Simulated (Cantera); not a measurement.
Input: 1 mol c-C4F8, 0.45 mol F2, 0.1 mol H2, equilibrated at 2250 K and 6.70 mbar.

Cantera equilibrium calculation (NASA polynomials, part measured and part estimated; ideal gas, pure solids and liquids). Candidate condensed phases: C, C6H6, C7H8, C8H18; 95 gas species. The feed counts by its element totals alone. Gases not in the tables: C2F6 and larger saturated fluorocarbons. Equilibrium is a limit: real reactors are often held back by kinetics, nucleation or transport.

Base state: CF2 0.415, F 0.280, CF4 0.237, HF 0.0485, CF3 0.0154, CF 0.00387, C2F2 1.37e-5 (mole fractions); condensed: C(graphite).

Task: What changes in the equilibrium state with this change: pressure from 6.70 mbar to 1.33 mbar?

Result: 
```json
[
 {"species": "F", "before": "0.280", "after": "0.574"},
 {"species": "CF2", "before": "0.415", "after": "0.347"},
 {"species": "CF4", "before": "0.237", "after": "0.0330"},
 {"species": "CF3", "before": "0.0154", "after": "0.00526"},
 {"species": "HF", "before": "0.0485", "after": "0.0327"},
 {"species": "CF", "before": "0.00387", "after": "0.00793"},
 {"species": "C2F2", "before": "1.37e-5", "after": "1.15e-5"},
 {"species": "C(graphite), mol", "before": "1.23", "after": "1.60"}
]
```
